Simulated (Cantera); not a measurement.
An adiabatic, constant-volume homogeneous reactor starts with 13.8 % C2H4, 17.2 % O2, 69.0 % N2, equivalence ratio 2.4, at 1800 K and 1.01 bar.

Cantera simulation using GRI-Mech 3.0 (53 species, 325 reactions); the numbers are that mechanism's predictions, not measurements. GRI-Mech 3.0 was tuned for natural gas; its chemistry of ethylene as a main component is partial and can be far from experiment. Above 3000 K some thermodynamic fits are extrapolated.

Task: Predict: time of steepest temperature rise; temperature at 0.500 s; equilibrium temperature; x(O2) at 0.500 s; x(OH) at 0.500 s; x(CO) at 0.500 s.

Result: 
```
Item                                                                Result
---------------------------------  ---------------------------------------
time of steepest temperature rise                                  10.9 µs
temperature at 0.500 s                                              3017 K
equilibrium temperature                                             3017 K
x(O2) at 0.500 s                   7.68e-5 (gas-phase equilibrium 7.68e-5)
x(OH) at 0.500 s                   0.00402 (gas-phase equilibrium 0.00402)
x(CO) at 0.500 s                       0.209 (gas-phase equilibrium 0.209)
```
